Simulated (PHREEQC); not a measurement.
Make-up at 90 °C: 0.0073 mol/kgw CuSO4, 4e-05 mol/kgw HCl and 0.003 mol/kgw H3BO3. Closed to the air; pH follows from the charge balance.

Computed with PHREEQC (ion-association model, wateq4f.dat).

Task: Give the saturation index SI = log(IAP/K) of Tenorite (CuO), Cu(OH)2 (Cu(OH)2), before anything precipitates. Which could form?

Result: Tenorite +0.42; Cu(OH)2 -0.60. Supersaturated: Tenorite. (pH 4.30.)

Away from 25 °C the constants follow the database's enthalpies or fits; those with neither stay at their 25 °C values.
